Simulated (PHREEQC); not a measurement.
Part of a PHREEQC output (ion-association model, wateq4f.dat) (species under 1e-09 mol/kgw left out):

```
Initial solution 1.

-----------------------------Solution composition------------------------------

	Elements           Molality       Moles

	Na                2.600e-03   2.600e-03
	Si                2.000e-06   2.000e-06

----------------------------Description of solution----------------------------

                                       pH  =  11.558      Charge balance
                                       pe  =   4.000
                        Activity of water  =   1.000
                 Ionic strength (mol/kgw)  =   2.600e-03
                       Mass of water (kg)  =   1.000e+00
                 Total alkalinity (eq/kg)  =   2.600e-03
                       Temperature (°C)  =  20.00
                  Electrical balance (eq)  =   5.638e-18
 Percent error, 100*(Cat-|An|)/(Cat+|An|)  =   0.00
                               Iterations  =  10
                                  Total H  = 1.110150e+02
                                  Total O  = 5.550882e+01

----------------------------Distribution of species----------------------------

                                               Log       Log       Log    mole V
   Species          Molality    Activity  Molality  Activity     Gamma  cm³/mol

   OH-             2.598e-03   2.456e-03    -2.585    -2.610    -0.024     (0)
   H2O             5.551e+01   9.999e-01     1.744    -0.000     0.000     18.05
Na            2.600e-03
   Na+             2.600e-03   2.460e-03    -2.585    -2.609    -0.024     (0)
Si            2.000e-06
   H3SiO4-         1.920e-06   1.816e-06    -5.717    -5.741    -0.024     (0)
   H4SiO4          4.071e-08   4.073e-08    -7.390    -7.390     0.000     (0)
   H2SiO4-2        3.973e-08   3.195e-08    -7.401    -7.495    -0.095     (0)

------------------------------Saturation indices-------------------------------

  Phase               SI** log IAP   log K(293 K,   1 atm)

  Chalcedony       -3.78     -7.39   -3.61  SiO2
  Cristobalite     -3.73     -7.39   -3.66  SiO2
  H2(g)           -31.12    -34.25   -3.13  H2
  H2O(g)           -1.64     -0.00    1.64  H2O
  O2(g)           -22.68    -25.53   -2.85  O2
  Quartz           -3.33     -7.39   -4.06  SiO2
  Silicagel        -4.32     -7.39   -3.07  SiO2
  SiO2(a)          -4.64     -7.39   -2.75  SiO2

**For a gas, SI = log10(fugacity). Fugacity = pressure * phi / 1 atm.
  For ideal gases, phi = 1.
```

Problem. What share of the Si does its main species hold, and what mean charge does dissolved Si carry?

Solution. H3SiO4- holds 96 % of the Si; over all its species the charge per Si is -1.00.

This is a speciation only: nothing precipitates in the calculation. Rows of some solids may be left out of the saturation table. The pe isn't typed and stays at its default of 4, so the indices of metals, sulfur and redox gases mean little.
